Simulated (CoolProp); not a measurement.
The fluid at 353.05 K and 3.62 MPa is throttled through a valve to 1.96 MPa with no heat exchange. The same conditions are run with several fluids, on thermodynamics alone (safety and materials aside).

The numbers come from the reference Helmholtz-energy equation of state of each fluid (R1234ze(E): Thol 2016; dodecamethylpentasiloxane (MD3M): Thol 2019; R124: de Vries 1995; neopentane: Lemmon 2006; R114: Platzer 1990) in CoolProp. The equations of Platzer and Polt are older, rougher fits.

Q: Rank R1234ze(E), dodecamethylpentasiloxane (MD3M), R124, neopentane, R114 by temperature change (K), highest first.

A: dodecamethylpentasiloxane (MD3M) (+0.7), neopentane (+0.1), R114 (-0.1), R124 (-0.7), R1234ze(E) (-1.2)

```json
[
 {"fluid": "R1234ze(E)", "final density (kg/m³)": "940"},
 {"fluid": "dodecamethylpentasiloxane (MD3M)", "final density (kg/m³)": "820"},
 {"fluid": "R124", "final density (kg/m³)": "1140"},
 {"fluid": "neopentane", "final density (kg/m³)": "520"},
 {"fluid": "R114", "final density (kg/m³)": "1270"}
]
```
